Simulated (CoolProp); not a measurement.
A single-stage vapour-compression cycle with the fluid: evaporating at 208.15 K (dew point), condensing at 277.15 K (bubble point), superheat 0 K, subcooling 8 K, compressor efficiency 0.7, no pressure losses. The same conditions are run with several fluids, on thermodynamics alone (safety and materials aside).

Model: reference Helmholtz-energy equation of state of each fluid (CHF3 (R23): Penoncello 2003; ethane: Bücker 2006; CH3F (R41): Lemmon 2006; R407C: Lemmon 2003; R410A: Lemmon 2003; R507A: Lemmon 2003), in CoolProp. Blends and air are pseudo-pure fits.

### Question
Rank CHF3 (R23), ethane, CH3F (R41), R407C, R410A, R507A by cooling COP, highest first.

### Answer
R410A (1.63), R507A (1.59), CH3F (R41) (1.52), ethane (1.46), R407C (1.45), CHF3 (R23) (1.44)

```json
[
 {"fluid": "CHF3 (R23)", "pressure ratio": "11.2", "discharge temperature (K)": "359.1", "refrigerating effect (kJ/kg)": "138", "volumetric capacity (kJ/m³)": "1490"},
 {"fluid": "ethane", "pressure ratio": "8.49", "discharge temperature (K)": "341.5", "refrigerating effect (kJ/kg)": "280", "volumetric capacity (kJ/m³)": "1630"},
 {"fluid": "CH3F (R41)", "pressure ratio": "11.3", "discharge temperature (K)": "408.7", "refrigerating effect (kJ/kg)": "331", "volumetric capacity (kJ/m³)": "1400"},
 {"fluid": "R407C", "pressure ratio": "32.2", "discharge temperature (K)": "367.5", "refrigerating effect (kJ/kg)": "178", "volumetric capacity (kJ/m³)": "180"},
 {"fluid": "R410A", "pressure ratio": "18.9", "discharge temperature (K)": "368.9", "refrigerating effect (kJ/kg)": "198", "volumetric capacity (kJ/m³)": "410"},
 {"fluid": "R507A", "pressure ratio": "18.4", "discharge temperature (K)": "320.2", "refrigerating effect (kJ/kg)": "130", "volumetric capacity (kJ/m³)": "293"}
]
```
